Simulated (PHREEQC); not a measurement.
PHREEQC input (ion-association model, wateq4f.dat):

```
SOLUTION 1
  temp 20
  units mmol/kgw
  pH 7 charge
  S(6) 5.8
  Zn 2.8
  Cl 27
  K 27
  Fe(2) 3
END
```

Output (species under 1e-12 mol/kgw left out):

```
Initial solution 1.

-----------------------------Solution composition------------------------------

	Elements           Molality       Moles

	Cl                2.700e-02   2.700e-02
	Fe(2)             3.000e-03   3.000e-03
	K                 2.700e-02   2.700e-02
	S(6)              5.800e-03   5.800e-03
	Zn                2.800e-03   2.800e-03

----------------------------Description of solution----------------------------

                                       pH  =   5.908      Charge balance
                                       pe  =   4.000
                        Activity of water  =   0.999
                 Ionic strength (mol/kgw)  =   4.540e-02
                       Mass of water (kg)  =   1.000e+00
                 Total alkalinity (eq/kg)  =   6.195e-16
                       Temperature (°C)  =  20.00
                  Electrical balance (eq)  =   1.227e-14
 Percent error, 100*(Cat-|An|)/(Cat+|An|)  =   0.00
                               Iterations  =   5
                                  Total H  = 1.110124e+02
                                  Total O  = 5.552942e+01

----------------------------Distribution of species----------------------------

                                               Log       Log       Log    mole V
   Species          Molality    Activity  Molality  Activity     Gamma  cm³/mol

   H+              1.439e-06   1.236e-06    -5.842    -5.908    -0.066      0.00
   OH-             6.700e-09   5.488e-09    -8.174    -8.261    -0.087     (0)
   H2O             5.551e+01   9.989e-01     1.744    -0.000     0.000     18.05
Cl            2.700e-02
   Cl-             2.689e-02   2.206e-02    -1.570    -1.656    -0.086     (0)
   ZnCl+           6.288e-05   5.179e-05    -4.202    -4.286    -0.084     (0)
   FeCl+           4.594e-05   3.822e-05    -4.338    -4.418    -0.080     (0)
   ZnCl2           1.160e-06   1.172e-06    -5.936    -5.931     0.005     (0)
   ZnOHCl          6.379e-07   6.446e-07    -6.195    -6.191     0.005     (0)
   ZnCl3-          3.417e-08   2.815e-08    -7.466    -7.551    -0.084     (0)
   ZnCl4-2         6.238e-10   2.989e-10    -9.205    -9.524    -0.319     (0)
Fe(2)         3.000e-03
   Fe+2            2.526e-03   1.255e-03    -2.598    -2.901    -0.304     (0)
   FeSO4           4.279e-04   4.324e-04    -3.369    -3.364     0.005     (0)
   FeCl+           4.594e-05   3.822e-05    -4.338    -4.418    -0.080     (0)
   FeOH+           2.637e-07   2.194e-07    -6.579    -6.659    -0.080     (0)
   FeHSO4+         4.183e-09   3.464e-09    -8.379    -8.460    -0.082     (0)
K             2.700e-02
   K+              2.664e-02   2.186e-02    -1.574    -1.660    -0.086     (0)
   KSO4-           3.579e-04   2.989e-04    -3.446    -3.525    -0.078     (0)
S(6)          5.800e-03
   SO4-2           4.456e-03   2.126e-03    -2.351    -2.672    -0.321     (0)
   ZnSO4           5.177e-04   5.232e-04    -3.286    -3.281     0.005     (0)
   FeSO4           4.279e-04   4.324e-04    -3.369    -3.364     0.005     (0)
   KSO4-           3.579e-04   2.989e-04    -3.446    -3.525    -0.078     (0)
   Zn(SO4)2-2      2.000e-05   9.404e-06    -4.699    -5.027    -0.328     (0)
   HSO4-           2.773e-07   2.296e-07    -6.557    -6.639    -0.082     (0)
   FeHSO4+         4.183e-09   3.464e-09    -8.379    -8.460    -0.082     (0)
Zn            2.800e-03
   Zn+2            2.197e-03   1.091e-03    -2.658    -2.962    -0.304     (0)
   ZnSO4           5.177e-04   5.232e-04    -3.286    -3.281     0.005     (0)
   ZnCl+           6.288e-05   5.179e-05    -4.202    -4.286    -0.084     (0)
   Zn(SO4)2-2      2.000e-05   9.404e-06    -4.699    -5.027    -0.328     (0)
   ZnCl2           1.160e-06   1.172e-06    -5.936    -5.931     0.005     (0)
   ZnOH+           7.944e-07   6.578e-07    -6.100    -6.182    -0.082     (0)
   ZnOHCl          6.379e-07   6.446e-07    -6.195    -6.191     0.005     (0)
   ZnCl3-          3.417e-08   2.815e-08    -7.466    -7.551    -0.084     (0)
   Zn(OH)2         8.886e-09   8.980e-09    -8.051    -8.047     0.005     (0)
   ZnCl4-2         6.238e-10   2.989e-10    -9.205    -9.524    -0.319     (0)

------------------------------Saturation indices-------------------------------

  Phase               SI** log IAP   log K(293 K,   1 atm)

  Bianchite        -3.87     -5.64   -1.76  ZnSO4:6H2O
  Goslarite        -3.64     -5.64   -2.00  ZnSO4:7H2O
  H2(g)           -19.82    -22.94   -3.13  H2
  H2O(g)           -1.64     -0.00    1.64  H2O
  Melanterite      -3.31     -5.58   -2.27  FeSO4:7H2O
  O2(g)           -45.28    -48.13   -2.85  O2
  Zincite(c)       -2.56      8.85   11.41  ZnO
  Zincosite        -8.88     -5.63    3.25  ZnSO4
  Zn(OH)2-a        -3.60      8.85   12.45  Zn(OH)2
  Zn(OH)2-b        -2.90      8.85   11.75  Zn(OH)2
  Zn(OH)2-c        -3.35      8.85   12.20  Zn(OH)2
  Zn(OH)2-e        -2.65      8.85   11.50  Zn(OH)2
  Zn(OH)2-g        -2.86      8.85   11.71  Zn(OH)2
  Zn2(OH)2SO4      -4.28      3.22    7.50  Zn2(OH)2SO4
  Zn2(OH)3Cl       -5.06     10.14   15.20  Zn2(OH)3Cl
  Zn3O(SO4)2      -22.21     -2.41   19.80  ZnO:2ZnSO4
  Zn4(OH)6SO4      -7.47     20.93   28.40  Zn4(OH)6SO4
  Zn5(OH)8Cl2      -9.36     29.14   38.50  Zn5(OH)8Cl2
  ZnCl2           -13.52     -6.27    7.25  ZnCl2
  ZnMetal         -37.18    -10.96   26.22  Zn
  ZnO(a)           -2.46      8.85   11.31  ZnO
  ZnSO4:H2O        -5.20     -5.63   -0.44  ZnSO4:H2O

**For a gas, SI = log10(fugacity). Fugacity = pressure * phi / 1 atm.
  For ideal gases, phi = 1.
```

Precipitation was switched off in this run. Rows of some solids may be left out of the saturation table. The pe isn't typed and stays at its default of 4, so the indices of metals, sulfur and redox gases mean little.
